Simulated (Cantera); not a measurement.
Input (Python, Cantera) and output of one run.

```python
import numpy as np
import cantera as ct

gas_names = """
    C CCL CCL2 CCL3 CCL4 CH CHCL CHCL3 CH2 CH2CL2 CH3 CH3CL CH4 C2 C2CL2 C2CL4 C2CL6 C2H C2HCL
    C2H2,acetylene C2H2,vinylidene C2H3,vinyl C2H4 C2H5 C2H6 C3 C3H3,propargyl C3H4,allene C3H4,propyne
    C3H4,cyclo- C3H5,allyl C3H6,propylene C3H6,cyclo- C3H7,n-propyl C3H7,i-propyl C3H8 C4 C4H2
    C4H4,1,3-cyclo- C4H6,butadiene C4H6,2-butyne C4H6,cyclo- C4H8,1-butene C4H8,cis2-buten
    C4H8,tr2-butene C4H8,isobutene C4H8,cyclo- C4H9,n-butyl C4H9,i-butyl C4H9,s-butyl C4H9,t-butyl
    C4H10,isobutane C4H10,n-butane C5 C5H6,1,3cyclo- C5H8,cyclo- C5H10,1-pentene C5H10,cyclo-
    C5H11,pentyl C5H11,t-pentyl C5H12,n-pentane C5H12,i-pentane CH3C(CH3)2CH3 C6H2 C6H5,phenyl C6H6
    C6H10,cyclo- C6H12,1-hexene C6H12,cyclo- C6H13,n-hexyl C7H7,benzyl C7H8 C7H14,1-heptene
    C7H15,n-heptyl C7H16,n-heptane C8H8,styrene C8H10,ethylbenz C8H16,1-octene C8H17,n-octyl
    C8H18,isooctane C8H18,n-octane C9H19,n-nonyl C10H8,naphthale C10H21,n-decyl C12H9,o-bipheny
    C12H10,bipheny CL CL2 H HCL H2 Si SiC SiC2 SiC4H12 SiCL SiCL2 SiCL3 SiCL4 SiH SiHCL3 SiH2 SiH2CL2
    SiH3 SiH3CL SiH4 Si2 Si2C Si3
""".split()
cond_names = """
    C(gr) C6H6(L) C7H8(L) C8H18(L),n-octa Si(cr) Si(L) SiC(b)
""".split()


def load(file, names, dense=False):
    # The tables refer to 1 bar. Condensed volumes are neglected.
    table = {s.name: s for s in ct.Species.list_from_file(file)}
    out = []
    for n in names:
        d = dict(table[n].input_data)
        d["thermo"] = dict(d["thermo"], **{"reference-pressure": 1e5})
        if dense:
            d["equation-of-state"] = {"model": "constant-volume", "density": "1e6 g/cm^3"}
        out.append(ct.Species.from_dict(d))
    return out


gas = ct.Solution(thermo="ideal-gas", species=load("nasa_gas.yaml", gas_names))
cond = {s.name: ct.Solution(thermo="fixed-stoichiometry", species=[s], name=s.name)
        for s in load("nasa_condensed.yaml", cond_names, dense=True)}
atoms = {
    '(CH3)2SiCl2': {'C': 2, 'H': 6, 'Si': 1, 'CL': 2},
    'C2H4': {'C': 2, 'H': 4},
    'H2': {'H': 2},
    'HCl': {'H': 1, 'CL': 1},
}
top_T = {'C(gr)': 4500, 'SiC(b)': 3050}  # K; cautious upper limits of use, not melting points


def equilibrate(T, P, feed):
    n = {}
    for name, mol in feed.items():
        for a, k in atoms[name].items():
            n[a] = n.get(a, 0.0) + k * mol
    gas.TPX = T, P, n
    mass = sum(n.values()) * gas.mean_molecular_weight
    gas.equilibrate("TP")
    valid = [c for c in cond.values() if c.min_temp <= T <= top_T.get(c.name, c.max_temp)]
    mix = ct.Mixture([(gas, mass / gas.mean_molecular_weight)] + [(c, 0.0) for c in valid])
    mix.T, mix.P = T, P
    mix.equilibrate("TP", solver="vcs", rtol=1e-11, max_steps=5000)
    return mix


results = []
feed = {'(CH3)2SiCl2': 1, 'C2H4': 0.037, 'H2': 570, 'HCl': 0.054}  # mol
T = 1073.15  # K
P = 260  # Pa
mix = equilibrate(T, P, feed)
results.append((T, P, feed, dict(zip(mix.species_names, mix.species_moles))))
x = sorted(zip(gas.X, gas.species_names), reverse=True)
print(f"T = {T:g} K  P = {P:g} Pa  gas = {mix.phase_moles(0):.4g} mol")
print("   x: " + "  ".join(f"{s} {v:.3e}" for v, s in x if v > 1e-06))
print("   condensed (mol): " + ("  ".join(f"{mix.phase(i).name} {mix.phase_moles(i):.4g}"
      for i in range(1, mix.n_phases) if mix.phase_moles(i) > 1e-12) or "none"))
```

It prints:

```
T = 1073.15 K  P = 260 Pa  gas = 574.1 mol
   x: H2 9.963e-01  HCL 3.578e-03  CH4 1.184e-04
   condensed (mol): C(gr) 1.006  SiC(b) 1
```

Equilibrium computed with Cantera from the NASA thermochemical tables; the gas is ideal and each condensed phase is pure. The feed counts by its element totals alone.
